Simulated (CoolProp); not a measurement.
The fluid at 293.15 K and 0.231 MPa is throttled through a valve to 0.0409 MPa with no heat exchange. The same conditions are run with several fluids, on thermodynamics alone (safety and materials aside).

Computed with CoolProp (reference Helmholtz-energy equation of state of each fluid (nitrogen: Span 2000; R1123: Akasaka 2020; R1234ze(E): Thol 2016; R507A: Lemmon 2003; dry air: Lemmon 2000)). Blends and air are pseudo-pure fits.

```tsv
fluid	temperature change (K)	final density (kg/m³)
nitrogen	-0.4	___
R1123	___	___
R1234ze(E)	___	___
R507A	___	___
dry air	-0.4	___
```

Q: Some entries are withheld; supply them.

A: 
- nitrogen, final density (kg/m³): 0.471
- R1123, temperature change (K): -2.7
- R1123, final density (kg/m³): 1.40
- R1234ze(E), temperature change (K): -4.2
- R1234ze(E), final density (kg/m³): 1.96
- R507A, temperature change (K): -3.5
- R507A, final density (kg/m³): 1.69
- dry air, final density (kg/m³): 0.487
